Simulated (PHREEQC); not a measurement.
PHREEQC input (ion-association model, phreeqc.dat):

```
SOLUTION 1
  temp 90
  units mmol/kgw
  pH 7 charge
  Br 35
  Cl 22
  Mg 11
END
```

Output (species under 1e-12 mol/kgw left out):

```
Initial solution 1.

-----------------------------Solution composition------------------------------

	Elements           Molality       Moles

	Br                3.500e-02   3.500e-02
	Cl                2.200e-02   2.200e-02
	Mg                1.100e-02   1.100e-02

----------------------------Description of solution----------------------------

                                       pH  =   1.541      Charge balance
                                       pe  =   4.000
    Specific Conductance (µS/cm,  90°C)  = 41564
                        Density (g/cm³)  =   0.96813
                               Volume (L)  =   1.03693
                        Activity of water  =   0.998
                 Ionic strength (mol/kgw)  =   6.800e-02
                       Mass of water (kg)  =   1.000e+00
                 Total alkalinity (eq/kg)  =  -3.500e-02
                       Temperature (°C)  =  90.00
                  Electrical balance (eq)  =   1.042e-11
 Percent error, 100*(Cat-|An|)/(Cat+|An|)  =   0.00
                               Iterations  =   8
                                  Total H  = 1.110474e+02
                                  Total O  = 5.550622e+01

----------------------------Distribution of species----------------------------

                                               Log       Log       Log    mole V
   Species          Molality    Activity  Molality  Activity     Gamma  cm³/mol

   H+              3.500e-02   2.879e-02    -1.456    -1.541    -0.085      0.00
   OH-             1.785e-11   1.365e-11   -10.748   -10.865    -0.116     -4.72
   H2O             5.551e+01   9.982e-01     1.744    -0.001     0.000     18.66
Br            3.500e-02
   Br-             3.500e-02   2.652e-02    -1.456    -1.576    -0.121     24.73
Cl            2.200e-02
   Cl-             2.200e-02   1.691e-02    -1.658    -1.772    -0.114     17.22
Mg            1.100e-02
   Mg+2            1.100e-02   4.414e-03    -1.959    -2.355    -0.397    -23.64
   MgOH+           8.599e-11   6.881e-11   -10.066   -10.162    -0.097     (0)

------------------------------Saturation indices-------------------------------

  Phase               SI** log IAP   log K(363 K,   1 atm)

  H2(g)           -11.35    -14.46   -3.12  H2
  H2O(g)           -0.16     -0.00    0.16  H2O
  O2(g)           -43.12    -46.23   -3.11  O2

**For a gas, SI = log10(fugacity). Fugacity = pressure * phi / 1 atm.
  For ideal gases, phi = 1.
```

Precipitation was switched off in this run. Constants without temperature data keep their 25 °C values here. Rows of some solids may be left out of the saturation table. The pe isn't typed and stays at its default of 4, so the indices of metals, sulfur and redox gases mean little. Solids whose constants lack an enthalpy keep their 25 °C log K in the table.
